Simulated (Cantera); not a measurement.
A Cantera script and what it prints.

```python
import numpy as np
import cantera as ct

gas_names = """
    H2O H2
""".split()
cond_names = """
    Hg(cr) Hg(L) HgO(s)
""".split()


# ... load() reads the species with a 1 bar reference pressure and builds the phases ...
species = {s.name: s for s in load("nasa_gas.yaml", gas_names) + load("nasa_condensed.yaml", cond_names)}
# Each term lists the table entries of one substance; the one whose range holds T is used.
reactions = {
    'Hg + H2O(g) = HgO + H2(g)':
        [(-1, ['Hg(cr)', 'Hg(L)']), (-1, ['H2O']), (1, ['HgO(s)']), (1, ['H2'])],
}


def pick(names, T):
    return next(species[n] for n in names if species[n].thermo.min_temp <= T <= species[n].thermo.max_temp)


results = []
for label, terms in reactions.items():
    print(label)
    print("     T/K   dH/kJ  dS/(J/K)   dG/kJ   log10 K")
    for T in [473, 498, 523, 548, 573, 598]:
        used = [(nu, pick(names, T)) for nu, names in terms]
        dH = sum(nu * s.thermo.h(T) for nu, s in used) / 1e6
        dS = sum(nu * s.thermo.s(T) for nu, s in used) / 1e3
        dG = dH - T * dS / 1e3
        logK = -dG * 1e6 / (ct.gas_constant * T * np.log(10))
        results.append((label, T, dH, dS, dG, logK, [s.name for _, s in used]))
        print(f"{T:8g} {dH:8.1f} {dS:8.1f} {dG:8.1f} {logK:8.2f}")
```

It prints:

```
Hg + H2O(g) = HgO + H2(g)
     T/K   dH/kJ  dS/(J/K)   dG/kJ   log10 K
     473    153.7    -57.0    180.7   -19.95
     498    154.1    -56.1    182.1   -19.10
     523    154.6    -55.2    183.5   -18.32
     548    155.1    -54.3    184.8   -17.62
     573    155.6    -53.4    186.2   -16.97
     598    156.1    -52.6    187.5   -16.38
```

Standard-state values (1 bar) from the NASA 1993 polynomials, evaluated with Cantera. Condensed species are held in their standard states even where they would react or evaporate.
